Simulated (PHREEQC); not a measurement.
PHREEQC input (ion-association model, wateq4f.dat):

```
SOLUTION 1
  temp 45
  units mmol/kgw
  pH 7 charge
  F 83.8
  Si 10.3
  As(5) 2.4
  Cl 0.036
END
```

Output (species under 1e-12 mol/kgw left out):

```
Initial solution 1.

-----------------------------Solution composition------------------------------

	Elements           Molality       Moles

	As(5)             2.400e-03   2.400e-03
	Cl                3.600e-05   3.600e-05
	F                 8.380e-02   8.380e-02
	Si                1.030e-02   1.030e-02

----------------------------Description of solution----------------------------

                                       pH  =   1.724      Charge balance
                                       pe  =   4.000
                        Activity of water  =   0.999
                 Ionic strength (mol/kgw)  =   3.206e-02
                       Mass of water (kg)  =   1.000e+00
                 Total alkalinity (eq/kg)  =  -8.624e-02
                       Temperature (°C)  =  45.00
                  Electrical balance (eq)  =  -3.757e-12
 Percent error, 100*(Cat-|An|)/(Cat+|An|)  =  -0.00
                               Iterations  =  10
                                  Total H  = 1.110623e+02
                                  Total O  = 5.551586e+01

----------------------------Distribution of species----------------------------

                                               Log       Log       Log    mole V
   Species          Molality    Activity  Molality  Activity     Gamma  cm³/mol

   H+              2.177e-02   1.888e-02    -1.662    -1.724    -0.062      0.00
   OH-             2.490e-12   2.079e-12   -11.604   -11.682    -0.078     (0)
   H2O             5.551e+01   9.990e-01     1.744    -0.000     0.000     18.19
As(5)         2.400e-03
   H3AsO4          1.896e-03   1.910e-03    -2.722    -2.719     0.003     (0)
   H2AsO4-         5.040e-04   4.238e-04    -3.298    -3.373    -0.075     (0)
   HAsO4-2         3.370e-09   1.685e-09    -8.472    -8.773    -0.301     (0)
Cl            3.600e-05
   Cl-             3.600e-05   3.008e-05    -4.444    -4.522    -0.078     (0)
F             8.380e-02
   HF              2.033e-02   2.048e-02    -1.692    -1.689     0.003     (0)
   SiF6-2          1.029e-02   5.250e-03    -1.988    -2.280    -0.292     (0)
   F-              5.961e-04   4.976e-04    -3.225    -3.303    -0.078     (0)
   H2F2            5.136e-04   5.174e-04    -3.289    -3.286     0.003     (0)
   HF2-            5.223e-05   4.359e-05    -4.282    -4.361    -0.078     (0)
Si            1.030e-02
   SiF6-2          1.029e-02   5.250e-03    -1.988    -2.280    -0.292     (0)
   H4SiO4          9.980e-06   1.005e-05    -5.001    -4.998     0.003     (0)

------------------------------Saturation indices-------------------------------

  Phase               SI** log IAP   log K(318 K,   1 atm)

  As2O5(cr)       -13.32     -5.44    7.88  As2O5
  Chalcedony       -1.66     -5.00   -3.33  SiO2
  Cristobalite     -1.66     -5.00   -3.33  SiO2
  H2(g)           -11.45    -14.68   -3.23  H2
  H2O(g)           -1.03     -0.00    1.03  H2O
  O2(g)           -53.97    -56.97   -3.01  O2
  Quartz           -1.29     -5.00   -3.70  SiO2
  Silicagel        -2.18     -5.00   -2.81  SiO2
  SiO2(a)          -2.44     -5.00   -2.56  SiO2

**For a gas, SI = log10(fugacity). Fugacity = pressure * phi / 1 atm.
  For ideal gases, phi = 1.
```

This is a speciation only: nothing precipitates in the calculation. Away from 25 °C the constants follow the database's enthalpies or fits; those with neither stay at their 25 °C values. SiF6-2 is the database's only silicon fluoride. Rows of some solids may be left out of the saturation table. The pe isn't typed and stays at its default of 4, so the indices of metals, sulfur and redox gases mean little. Solids whose constants lack an enthalpy keep their 25 °C log K in the table.
